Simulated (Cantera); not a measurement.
A closed system holds: 1 mol Al, 6.6 mol NH₃, 1.6 mol CO, equilibrated at 1.00 bar.

Cantera equilibrium calculation (NASA polynomials, part measured and part estimated; ideal gas, pure solids and liquids). Candidate condensed phases: Al, AlN, Al₂O₃, C, C₆H₆, C₇H₈, C₈H₁₈, H₂O; 148 gas species. Mutual solubility and eutectic melting of coexisting phases are not modelled. Kinetics and transport are ignored.

Task: Which condensed phases are stable at each of these points (T (K)): 1300, 1325, 1350, 1375, 1400, 1425, 1450, 1475, 1500, 1525?

Result: 
```tsv
T (K)	condensed phases	Al condensed (%)
1300	Al₂O₃(s) + C(graphite)	100.0
1325	Al₂O₃(s) + C(graphite)	100.0
1350	Al₂O₃(s) + C(graphite)	100.0
1375	Al₂O₃(s) + C(graphite)	100.0
1400	Al₂O₃(s) + C(graphite)	100.0
1425	Al₂O₃(s) + C(graphite)	100.0
1450	Al₂O₃(s) + C(graphite)	100.0
1475	Al₂O₃(s) + C(graphite)	100.0
1500	AlN(s) + Al₂O₃(s) + C(graphite)	100.0
1525	AlN(s) + Al₂O₃(s) + C(graphite)	100.0
```

From 1300 K to 1475 K the condensed part is Al₂O₃(s) + C(graphite). From 1500 K to 1525 K the condensed part is AlN(s) + Al₂O₃(s) + C(graphite).
